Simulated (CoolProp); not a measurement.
The fluid at 359.98 K and 14.7 MPa is throttled through a valve to 5.69 MPa with no heat exchange. The same conditions are run with several fluids, on thermodynamics alone (safety and materials aside).

Computed with CoolProp (reference Helmholtz-energy equation of state of each fluid (dry air: Lemmon 2000; R1123: Akasaka 2020; CF4 (R14): Platzer 1990; CH3F (R41): Lemmon 2006; ethylene: Smukala 2000)). The equations of Platzer and Polt are older, rougher fits. Blends and air are pseudo-pure fits.

```tsv
fluid	temperature change (K)	final phase	final density (kg/m³)
dry air	-9.1	supercritical	56.1
R1123	-19.5	supercritical	605
CF4 (R14)	-23.2	supercritical	202
CH3F (R41)	-44.4	two-phase, vapour fraction 0.943	224
ethylene	-49.8	supercritical	96.6
```
